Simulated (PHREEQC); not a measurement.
**Sulfide liquor**

Consider water at 20 °C with 0.17 mmol/kgw H2S and 91 mmol/kgw ZnCl2. Closed to the air; pH follows from the charge balance.

Model: ion-association model, phreeqc.dat, run in PHREEQC.

Give the saturation index SI = log(IAP/K) of Zn(OH)2(e) (Zn(OH)2), Sphalerite (ZnS), before anything precipitates. Which could form?

Zn(OH)2(e) -5.40; Sphalerite +5.28. Supersaturated: Sphalerite. (pH 3.88.)
